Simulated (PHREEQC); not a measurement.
Synthetic water in mmol/kgw, 65 °C, pH 6.38, pe 8.5: Na 259; K 15.4; Ca 31.3; Mg 35.6; Cl 322; S(6) 36.1; Alkalinity (meq/kgw) 1.05; Si 0.0532; Sr 0.0826; Ba 0.02; Ni 0.571; Li 1.05.

Valence states are taken as typed.

Computed with PHREEQC (ion-association model, wateq4f.dat).

This is a speciation only: nothing precipitates in the calculation.

**Question.** Order these Ca species by the share of Ca that they hold, largest first: CaSO4, Ca+2, CaHCO3+.

**Answer.** Ca+2 (84 %), CaSO4 (15 %), CaHCO3+ (0.25 %)

The pH is 6.38 and the ionic strength 0.433 mol/kgw. Saturation is exceeded, for instance for Barite; the values hold only as long as no solid forms. Species that the database lacks are ignored. Constants without temperature data keep their 25 °C values here.
